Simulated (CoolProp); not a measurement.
The fluid at 273.83 K and 9.52 MPa flows at 0.81 m/s in a round tube of 2 mm bore and 45 µm roughness, fully developed (64/Re and Nu = 3.66 if laminar; Colebrook and Gnielinski if turbulent). The same conditions are run with several fluids, on thermodynamics alone (safety and materials aside).

Computed with CoolProp (reference Helmholtz-energy equation of state of each fluid (toluene: Lemmon 2006; ethanol: Schroeder 2014; C2F6 (R116): Lemmon 2006; n-dodecane: Lemmon 2004; R22: Kamei 1995)).

```
fluid        Reynolds number  Darcy friction factor  pressure drop (Pa/m)  heat-transfer coefficient (W/(m² K))  mass flow (kg/h)
-----------  ---------------  ---------------------  --------------------  ------------------------------------  ----------------
toluene                    ?                 0.0366                  5350                                   256              8.16
ethanol                  699                      ?                 12200                                   317                 ?
C2F6 (R116)            13000                 0.0536                     ?                                  3210              11.8
n-dodecane               494                      ?                 16400                                   264              7.05
R22                    11000                      ?                 11600                                  4320                 ?
```

Problem. Fill in the missing entries.

Solution. 
- toluene, Reynolds number: 1750
- ethanol, Darcy friction factor: 0.0915
- ethanol, mass flow (kg/h): 7.45
- C2F6 (R116), pressure drop (Pa/m): 11400
- n-dodecane, Darcy friction factor: 0.130
- R22, Darcy friction factor: 0.0540
- R22, mass flow (kg/h): 12.0

Transport values come from each fluid's own correlations; those of C2F6 (R116), R22 are estimates that may be off by 10 % or more.
